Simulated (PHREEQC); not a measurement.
Predominance of As at 25 °C: total As 3e-05 mol/kgw, in an inert sodium salt; pH is set by adding NaOH or an inert acid, and the ionic strength runs from 0.0011 to 0.14 mol/kgw over the map. No CO2 enters from the air. The second axis is pe, inside the stability field of water, with full redox equilibrium. The run lets Arsenolite, As_native precipitate or redissolve, and no other solid.  Each point names the form that holds most of the As.

The numbers come from PHREEQC with the ion-association model, wateq4f.dat.

Q: Which form predominates at each of these points? (1) pH 1, pe 0 (Eh 0.00 V); (2) pH 10, pe 4 (Eh 0.24 V); (3) pH 5, pe 8 (Eh 0.47 V); (4) pH 4, pe 1 (Eh 0.06 V); (5) pH 1, pe 12 (Eh 0.71 V); (6) pH 7, pe -2 (Eh -0.12 V).

A: (1) As_native (solid); (2) HAsO4-2; (3) H2AsO4-; (4) H3AsO3 (aq); (5) H3AsO4 (aq); (6) H3AsO3 (aq).

Phases and species missing from the database can't appear, and slow reactions may keep a real system off this map.
